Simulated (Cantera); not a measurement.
# Thermodynamics of silicon carbide growth, feed SiCl4 + C2H2 + H2

Charge: 1 mol SiCl4, 0.011 mol C2H2, 140 mol H2.

These are equilibrium values from Cantera (NASA tables, ideal gas, pure condensed phases), not measurements of a reactor. Candidate condensed phases: C, C6H6, C7H8, C8H18, Si, SiC; 109 gas species. Mutual solubility and eutectic melting of coexisting phases are not modelled. The tables' values for SiCl3 are old estimates. Rates play no part.

Task: Map the stable condensed phases over T = 1598, 1648, 1698, 1748, 1798, 1848, 1898, 1948, 1998, 2048, 2098 K and P in Pa = 100, 200, 400, 790, 1600, 3200, 6300, 13000, 25000, 50000, 100000.

Result: 
```
T in K \ P in Pa
            100    200    400    790   1600   3200   6300  13000  25000  50000 100000
   2098       A      A      A      A      A      B      C      C      C      C      C
   2048       A      A      A      A      A      C      C      C      C      C      C
   1998       A      A      A      D      C      C      C      C      C      C      C
   1948       A      D      D      C      C      C      C      C      C      C      C
   1898       D      D      C      C      C      C      C      C      C      C      C
   1848       D      C      C      C      C      C      C      C      C      C      C
   1798       C      C      C      C      C      C      C      C      C      C      C
   1748       C      C      C      C      C      C      C      C      C      C      C
   1698       C      C      C      C      C      C      C      C      C      C      C
   1648       C      C      C      C      C      C      C      C      C      C      C
   1598       C      C      C      C      C      C      C      C      C      C      C
```
A: gas only; B: Si; C: Si + SiC; D: SiC.
